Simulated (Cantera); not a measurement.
What does this Cantera script print?

```python
import numpy as np
import cantera as ct

gas_names = """
    O2 SO2
""".split()
cond_names = """
    Fe(a) FeO(s) FeS(c) FeSO4(s) FeS2(s) Fe2O3(s) Fe2S3O12(s) Fe3O4(s)
""".split()


# ... load() reads the species with a 1 bar reference pressure and builds the phases ...
species = {s.name: s for s in load("nasa_gas.yaml", gas_names) + load("nasa_condensed.yaml", cond_names)}
T = 800
g = {n: (s.thermo.h(T) - T * s.thermo.s(T)) / (ct.gas_constant * T * np.log(10)) for n, s in species.items()}
valid = cond_names  # the entries whose range holds T


def stable(la, lb):
    # potentials (over RT ln 10) of the two non-metals from log10 p(O2) and log10 p(SO2) in bar
    mu = {}
    mu["O"] = (g["O2"] + la) / 2
    mu["S"] = (g["SO2"] + lb - 2 * mu["O"]) / 1
    cost = {}
    for n in valid:
        c = species[n].composition
        cost[n] = (g[n] - sum(c.get(e, 0) * m for e, m in mu.items())) / c["Fe"]
    return min(cost, key=cost.get)


results = []
for lb in [0, -1.6, -3.2, -4.8, -6.4, -8, -9.6, -11.2, -12.8, -14.4, -16]:
    row = [stable(la, lb) for la in [-24, -22.6, -21.2, -19.8, -18.4, -17.1, -15.7, -14.3, -12.9, -11.5, -10.1, -8.7, -7.3, -5.9, -4.6, -3.2, -1.8, -0.4, 1]]
    results.append(row)
    print(f"{lb:6.1f}  " + " ".join(f"{valid.index(n):x}" for n in row))
print("key: " + ", ".join(f"{i:x} {n}" for i, n in enumerate(valid)))
```

It prints:

```
   0.0  4 4 4 4 4 7 5 5 5 5 3 3 6 6 6 6 6 6 6
  -1.6  4 4 4 4 7 7 5 5 5 5 5 5 5 5 6 6 6 6 6
  -3.2  4 4 4 7 7 7 5 5 5 5 5 5 5 5 5 5 6 6 6
  -4.8  4 4 7 7 7 7 5 5 5 5 5 5 5 5 5 5 5 5 6
  -6.4  2 2 7 7 7 7 5 5 5 5 5 5 5 5 5 5 5 5 5
  -8.0  2 7 7 7 7 7 5 5 5 5 5 5 5 5 5 5 5 5 5
  -9.6  7 7 7 7 7 7 5 5 5 5 5 5 5 5 5 5 5 5 5
 -11.2  7 7 7 7 7 7 5 5 5 5 5 5 5 5 5 5 5 5 5
 -12.8  7 7 7 7 7 7 5 5 5 5 5 5 5 5 5 5 5 5 5
 -14.4  7 7 7 7 7 7 5 5 5 5 5 5 5 5 5 5 5 5 5
 -16.0  7 7 7 7 7 7 5 5 5 5 5 5 5 5 5 5 5 5 5
key: 0 Fe(a), 1 FeO(s), 2 FeS(c), 3 FeSO4(s), 4 FeS2(s), 5 Fe2O3(s), 6 Fe2S3O12(s), 7 Fe3O4(s)
```

Source: NASA polynomial tables (part measured, part estimated), evaluated in Cantera. FeO, FeS: taken at fixed stoichiometry. Part of the grid cannot be reached: there another gas would pass 10 bar, or a non-metal would condense.
